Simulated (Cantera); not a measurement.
An adiabatic, constant-volume homogeneous reactor starts with 2.32 % C₂H₄, 20.5 % O₂, 77.2 % N₂, equivalence ratio 0.34, at 1550 K and 3.30 bar.

Detailed kinetics in Cantera: GRI-Mech 3.0 (53 species, 325 reactions). GRI-Mech 3.0 was tuned for natural gas; its chemistry of ethylene as a main component is partial and can be far from experiment.

One state of this run: T (K) = 2473; P (bar) = 5.28; x C₂H₄ = <1e-12; x O₂ = 0.125; x O = 0.00196; x CH₃ = <1e-12; x C₂H₂ = <1e-12; x CO = 0.00176. x: mole fraction; the columns are a selection and need not sum to one.

**Question.** Which value of t (s) does it belong to?
A) 2.00e-5
B) 4.31e-5
C) 9.28e-5
D) 0.0431

**Answer.** D, 0.0431
